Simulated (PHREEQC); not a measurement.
Part of a PHREEQC output (ion-association model, phreeqc.dat) (species under 1e-09 mol/kgw left out):

```
Initial solution 1.

-----------------------------Solution composition------------------------------

	Elements           Molality       Moles

	F                 9.010e-03   9.010e-03
	K                 3.100e-04   3.100e-04
	Si                1.100e-05   1.100e-05

----------------------------Description of solution----------------------------

                                       pH  =   2.686      Charge balance
                                       pe  =   4.000
    Specific Conductance (µS/cm,  20°C)  = 781
                        Density (g/cm³)  =   0.99832
                               Volume (L)  =   1.00188
                        Activity of water  =   1.000
                 Ionic strength (mol/kgw)  =   2.491e-03
                       Mass of water (kg)  =   1.000e+00
                 Total alkalinity (eq/kg)  =  -8.700e-03
                       Temperature (°C)  =  20.00
                  Electrical balance (eq)  =  -2.297e-18
 Percent error, 100*(Cat-|An|)/(Cat+|An|)  =  -0.00
                               Iterations  =  20
                                  Total H  = 1.110211e+02
                                  Total O  = 5.550622e+01

----------------------------Distribution of species----------------------------

                                               Log       Log       Log    mole V
   Species          Molality    Activity  Molality  Activity     Gamma  cm³/mol

   H+              2.170e-03   2.063e-03    -2.664    -2.686    -0.022      0.00
   H2O             5.551e+01   9.998e-01     1.744    -0.000     0.000     18.05
F             9.010e-03
   HF              6.429e-03   6.433e-03    -2.192    -2.192     0.000     12.26
   F-              2.401e-03   2.273e-03    -2.620    -2.643    -0.024     -1.37
   HF2-            5.681e-05   5.380e-05    -4.246    -4.269    -0.024     21.83
   SiF6-2          1.100e-05   8.871e-06    -4.959    -5.052    -0.093     42.29
K             3.100e-04
   K+              3.100e-04   2.934e-04    -3.509    -3.532    -0.024      8.85
Si            1.100e-05
   SiF6-2          1.100e-05   8.871e-06    -4.959    -5.052    -0.093     42.29
   H4SiO4          1.468e-09   1.469e-09    -8.833    -8.833     0.000     52.53

------------------------------Saturation indices-------------------------------

  Phase               SI** log IAP   log K(293 K,   1 atm)

  Chalcedony       -5.22     -8.83   -3.61  SiO2
  H2(g)           -13.41    -16.50   -3.09  H2
  H2O(g)           -1.63     -0.00    1.63  H2O
  O2(g)           -58.17    -61.02   -2.85  O2
  Quartz           -4.78     -8.83   -4.06  SiO2
  SiO2(a)          -6.08     -8.83   -2.75  SiO2

**For a gas, SI = log10(fugacity). Fugacity = pressure * phi / 1 atm.
  For ideal gases, phi = 1.
```

Problem. What share of the F does its main species hold, and what mean charge does dissolved F carry?

Solution. HF holds 71 % of the F; over all its species the charge per F is -0.28.

No solid was allowed to form. SiF6-2 is the database's only silicon fluoride. Rows of some solids may be left out of the saturation table. The pe isn't typed and stays at its default of 4, so the indices of metals, sulfur and redox gases mean little.
